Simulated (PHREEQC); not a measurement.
Part of a PHREEQC output (ion-association model, wateq4f.dat) (species under 1e-09 mol/kgw left out):

```
Initial solution 1.

-----------------------------Solution composition------------------------------

	Elements           Molality       Moles

	As(5)             7.400e-03   7.400e-03
	Cl                1.270e-03   1.270e-03
	K                 1.100e-03   1.100e-03
	Na                2.400e-03   2.400e-03
	P                 2.400e-03   2.400e-03

----------------------------Description of solution----------------------------

                                       pH  =   2.430      Charge balance
                                       pe  =   4.000
                        Activity of water  =   1.000
                 Ionic strength (mol/kgw)  =   7.523e-03
                       Mass of water (kg)  =   1.000e+00
                 Total alkalinity (eq/kg)  =  -7.570e-03
                       Temperature (°C)  =  15.00
                  Electrical balance (eq)  =   2.112e-15
 Percent error, 100*(Cat-|An|)/(Cat+|An|)  =   0.00
                               Iterations  =  10
                                  Total H  = 1.110396e+02
                                  Total O  = 5.554542e+01

----------------------------Distribution of species----------------------------

                                               Log       Log       Log    mole V
   Species          Molality    Activity  Molality  Activity     Gamma  cm³/mol

   H+              4.023e-03   3.714e-03    -2.395    -2.430    -0.035      0.00
   H2O             5.551e+01   9.997e-01     1.744    -0.000     0.000     18.03
As(5)         7.400e-03
   H2AsO4-         4.589e-03   4.195e-03    -2.338    -2.377    -0.039     (0)
   H3AsO4          2.811e-03   2.816e-03    -2.551    -2.550     0.001     (0)
   HAsO4-2         1.069e-07   7.470e-08    -6.971    -7.127    -0.156     (0)
Cl            1.270e-03
   Cl-             1.270e-03   1.160e-03    -2.896    -2.936    -0.039     (0)
K             1.100e-03
   K+              1.100e-03   1.004e-03    -2.959    -2.998    -0.039     (0)
Na            2.400e-03
   Na+             2.400e-03   2.196e-03    -2.620    -2.658    -0.039     (0)
P             2.400e-03
   H2PO4-          1.664e-03   1.525e-03    -2.779    -2.817    -0.038     (0)
   H3PO4           7.361e-04   7.373e-04    -3.133    -3.132     0.001     (0)
   HPO4-2          3.418e-08   2.406e-08    -7.466    -7.619    -0.152     (0)

------------------------------Saturation indices-------------------------------

  Phase               SI** log IAP   log K(288 K,   1 atm)

  As2O5(cr)       -13.52     -5.10    8.42  As2O5
  H2(g)           -12.86    -15.97   -3.11  H2
  H2O(g)           -1.78     -0.00    1.78  H2O
  Halite           -7.15     -5.59    1.56  NaCl
  O2(g)           -60.98    -63.79   -2.81  O2

**For a gas, SI = log10(fugacity). Fugacity = pressure * phi / 1 atm.
  For ideal gases, phi = 1.
```

What share of the P does its main species hold, and what mean charge does dissolved P carry?

H2PO4- holds 69 % of the P; over all its species the charge per P is -0.69.

This is a speciation only: nothing precipitates in the calculation. H3PO4, which wateq4f.dat lacks, is added to it with the constant of phreeqc.dat. Rows of some solids may be left out of the saturation table. The pe isn't typed and stays at its default of 4, so the indices of metals, sulfur and redox gases mean little. Solids whose constants lack an enthalpy keep their 25 °C log K in the table.
